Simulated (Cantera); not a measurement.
# Carbon deposition, reforming and gasification: CH₄ + CO₂ + N₂

Feed: 1 mol CH₄, 0.15 mol CO₂, 4 mol N₂, at 10.0 mbar.

These are equilibrium values from Cantera (NASA tables, ideal gas, pure condensed phases), not measurements of a reactor. Candidate condensed phases: C, C₆H₆, C₇H₈, C₈H₁₈, H₂O; 136 gas species. Rates play no part.

| T (K) | log p N₂ | log p H₂ | log p CO | log p H | log p HCN | n C(graphite) |
|---|---|---|---|---|---|---|
| 1723 | -2.20 | -2.50 | -3.32 | -4.99 | -4.73 | 0.838 |
| 1773 | -2.20 | -2.50 | -3.32 | -4.80 | -4.62 | 0.834 |
| 1823 | -2.20 | -2.50 | -3.32 | -4.61 | -4.51 | 0.829 |
| 1873 | -2.20 | -2.50 | -3.32 | -4.44 | -4.42 | 0.823 |
| 1923 | -2.20 | -2.51 | -3.32 | -4.28 | -4.32 | 0.817 |
| 1973 | -2.20 | -2.51 | -3.32 | -4.12 | -4.23 | 0.809 |
| 2023 | -2.20 | -2.51 | -3.32 | -3.98 | -4.15 | 0.799 |
| 2073 | -2.20 | -2.52 | -3.33 | -3.84 | -4.07 | 0.788 |
| 2123 | -2.21 | -2.52 | -3.33 | -3.71 | -4.00 | 0.775 |
| 2173 | -2.21 | -2.53 | -3.33 | -3.58 | -3.93 | 0.761 |
| 2223 | -2.21 | -2.54 | -3.33 | -3.46 | -3.87 | 0.744 |
log p: log10 of the partial pressure in bar; n: condensed amount in mol.

From 1723 K to 2223 K the condensed part is C(graphite). The main C-bearing gas is CO throughout. The share of C in condensed phases is highest at 1723 K (72.8 %) and lowest at 2223 K (64.7 %).
